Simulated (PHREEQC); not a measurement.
NH3 is added in steps, without added water, to 1 kg of water holding 0.064 mol/kgw HF, 0.00028 mol/kgw (CH3)4NF and 0.00023 mol/kgw H2SiF6, at 25 °C. O2 is buffered at 0.21 atm. The system is closed to CO2. Solids allowed: Quartz. Others were left out.

Base run: PHREEQC, ion-association model, phreeqc.dat. Each further column changes one thing. The table gives HF (mol/kgw).

```
NH3 added (mol)     base  (CH3)4NF from 0.00028 to 0.00042 mol/kgw  temperature from 25 to 90 °C  no solid may form
---------------  -------  ----------------------------------------  ----------------------------  -----------------
0                 0.0557                                    0.0558                        0.0596             0.0557
0.0255            0.0345                                    0.0345                    (withheld)             0.0345
0.051             0.0111                                    0.0111                    (withheld)             0.0111
0.0765           1.98e-7                                   1.98e-7                       2.84e-5            1.98e-7
0.0935           7.84e-8                                   7.85e-8                    (withheld)            7.84e-8
0.119            4.11e-8                                   4.12e-8                       5.91e-6            4.11e-8
0.1445           2.79e-8                                   2.79e-8                    (withheld)            2.79e-8
0.17             2.11e-8                                   2.11e-8                    (withheld)            2.11e-8
```

### Question
What belongs in the gaps?

### Answer

- 0.0255, temperature from 25 to 90 °C: 0.0353
- 0.051, temperature from 25 to 90 °C: 0.0112
- 0.0935, temperature from 25 to 90 °C: 1.13e-5
- 0.1445, temperature from 25 to 90 °C: 4.01e-6
- 0.17, temperature from 25 to 90 °C: 3.03e-6

(CH3)4N+ isn't in the database: it is added as a free cation with an ion size of 4 Å. SiF6-2 is the database's only silicon fluoride. At this temperature some constants are extrapolated from 25 °C, and those without enthalpy data are left unchanged. In at least one series the solution becomes supersaturated in solids that the run did not let form, among them Quartz.
